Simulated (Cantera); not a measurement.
Cantera run, input and output.

```python
import numpy as np
import cantera as ct

gas = ct.Solution("gri30.yaml")
gas.TPX = 1425, 140000, {'CH4': 1, 'H2O': 13, 'H2': 0.08}
reactor = ct.IdealGasConstPressureReactor(gas, energy="off", clone=False)
net = ct.ReactorNet([reactor])
net.rtol, net.atol = 1e-08, 1e-18
show = ['CH4', 'H2O', 'H2', 'CH2O', 'H2O2']
times = np.geomspace(3e-05, 2, 9)

steps = ct.SolutionArray(gas, extra=["t"])
rows = []
print(f"{'t/s':>10s}{'T/K':>9s}{'P/Pa':>11s}" + "".join(f"{s:>11s}" for s in show))
for t in times:
    while net.time < t:
        t_next = net.step()
        steps.append(gas.state, t=t_next)
    rows.append([np.interp(t, steps.t, y) for y in (steps.T, steps.P, *steps(*show).X.T)])
    print(f"{t:10.3e}{rows[-1][0]:9.1f}{rows[-1][1]:11.4g}" + "".join(f"{x:11.3e}" for x in rows[-1][2:]))
rate = np.gradient(steps.T, steps.t)
print("integrator steps:", len(steps.t))
if steps.T.max() > steps.T[0] + 200:
    print(f"time of steepest temperature rise: {steps.t[rate.argmax()]:.4e} s")
gas.TPX = 1425, 140000, {'CH4': 1, 'H2O': 13, 'H2': 0.08}
gas.equilibrate("TP")
print(f"equilibrium (TP): T = {gas.T:.1f} K  " + "  ".join(f"{s} {gas[s].X[0]:.3e}" for s in show))
```

Output:

```
       t/s      T/K       P/Pa        CH4        H2O         H2       CH2O       H2O2
 3.000e-05   1425.0    1.4e+05  7.102e-02  9.233e-01  5.682e-03  4.910e-12  1.407e-15
 1.203e-04   1425.0    1.4e+05  7.102e-02  9.233e-01  5.684e-03  2.776e-10  2.037e-14
 4.821e-04   1425.0    1.4e+05  7.100e-02  9.233e-01  5.691e-03  1.267e-08  1.918e-13
 1.932e-03   1425.0    1.4e+05  7.095e-02  9.233e-01  5.722e-03  1.869e-07  4.218e-13
 7.746e-03   1425.0    1.4e+05  7.072e-02  9.232e-01  5.884e-03  1.642e-06  8.123e-13
 3.105e-02   1425.0    1.4e+05  6.975e-02  9.227e-01  6.924e-03  5.812e-06  1.144e-12
 1.245e-01   1425.0    1.4e+05  6.607e-02  9.194e-01  1.210e-02  5.570e-06  1.085e-12
 4.989e-01   1425.0    1.4e+05  5.505e-02  9.072e-01  2.958e-02  4.136e-06  9.316e-13
 2.000e+00   1425.0    1.4e+05  3.558e-02  8.740e-01  7.010e-02  2.084e-06  7.133e-13
integrator steps: 850
equilibrium (TP): T = 1425.0 K  CH4 9.517e-09  H2O 7.103e-01  H2 2.275e-01  CH2O 3.748e-09  H2O2 1.934e-13
```

Computed with Cantera and GRI-Mech 3.0 (53 species, 325 reactions).
